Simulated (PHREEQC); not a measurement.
PHREEQC input (ion-association model, phreeqc.dat):

```
SOLUTION 1
  temp 25
  units mmol/kgw
  pH 7 charge
  Ca 1.8
END
```

Output (species under 1e-08 mol/kgw left out):

```
Initial solution 1.

-----------------------------Solution composition------------------------------

	Elements           Molality       Moles

	Ca                1.800e-03   1.800e-03

----------------------------Description of solution----------------------------

                                       pH  =  11.508      Charge balance
                                       pe  =   4.000
    Specific Conductance (µS/cm,  25°C)  = 846
                        Density (g/cm³)  =   0.99722
                               Volume (L)  =   1.00292
                        Activity of water  =   1.000
                 Ionic strength (mol/kgw)  =   5.253e-03
                       Mass of water (kg)  =   1.000e+00
                 Total alkalinity (eq/kg)  =   3.600e-03
                       Temperature (°C)  =  25.00
                  Electrical balance (eq)  =  -2.038e-17
 Percent error, 100*(Cat-|An|)/(Cat+|An|)  =  -0.00
                               Iterations  =   8
                                  Total H  = 1.110160e+02
                                  Total O  = 5.550982e+01

----------------------------Distribution of species----------------------------

                                               Log       Log       Log    mole V
   Species          Molality    Activity  Molality  Activity     Gamma  cm³/mol

   OH-             3.526e-03   3.260e-03    -2.453    -2.487    -0.034     -4.06
   H2O             5.551e+01   9.999e-01     1.744    -0.000     0.000     18.07
Ca            1.800e-03
   Ca+2            1.726e-03   1.276e-03    -2.763    -2.894    -0.131    -18.01
   CaOH+           7.370e-05   6.820e-05    -4.133    -4.166    -0.034     (0)

------------------------------Saturation indices-------------------------------

  Phase               SI** log IAP   log K(298 K,   1 atm)

  H2(g)           -31.06    -34.17   -3.10  H2
  H2O(g)           -1.50     -0.00    1.50  H2O
  O2(g)           -21.16    -24.05   -2.89  O2

**For a gas, SI = log10(fugacity). Fugacity = pressure * phi / 1 atm.
  For ideal gases, phi = 1.
```

Precipitation was switched off in this run. Rows of some solids may be left out of the saturation table. The pe isn't typed and stays at its default of 4, so the indices of metals, sulfur and redox gases mean little.
